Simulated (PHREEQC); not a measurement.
Brine: an equilibrium model

Solution (25 °C): 4 mol K2CO3, 0.052 mol Na2SO4 and 2.7e-05 mol H4SiO4 per kg of water. Closed to the air; pH follows from the charge balance.

All values are PHREEQC results (Pitzer model, pitzer.dat), not measurements.

Problem. Give the saturation index SI = log(IAP/K) of Thenardite (Na2SO4), Nahcolite (NaHCO3), Arcanite (K2SO4), Kalicinite (KHCO3), Natron (Na2CO3:10H2O), before anything precipitates. Which could form?

Solution. Thenardite -5.64; Nahcolite -3.69; Arcanite +0.45; Kalicinite -2.24; Natron -3.52. Supersaturated: Arcanite. (pH 12.88.)

In brines, pH and single-ion activities rest on the MacInnes convention.
